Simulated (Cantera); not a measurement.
Predominance diagram of Fe at 1475 K against the partial pressures of O2 and S2 (log10, bar). Cantera with NASA thermochemical tables; ideal gases at 1 bar, condensed phases pure. Candidates: Fe(γ), FeO(s), FeS(l), Fe2O3(s), Fe3O4(s). Only these pure phases compete in this equilibrium. FeO, FeS: taken at fixed stoichiometry.

Which phase is stable at these pairs, and which metal-bearing vapour leads over it? (-14, -8.7); (-11.9, -6.5); (-9.7, -7.6); (-8.6, -12); (-4.4, -7.6); (-14, -10.9); (-9.7, -3.3)


```csv
log p(O2),log p(S2),phase,chief vapour,log p (bar)
-14,-8.7,Fe(γ),Fe,-7.1
-11.9,-6.5,FeO(s),Fe,-7.4
-9.7,-7.6,FeO(s),Fe,-8.5
-8.6,-12,FeO(s),Fe,-9.0
-4.4,-7.6,Fe3O4(s),FeO,-10.6
-14,-10.9,Fe(γ),Fe,-7.1
-9.7,-3.3,FeO(s),Fe,-8.5
```
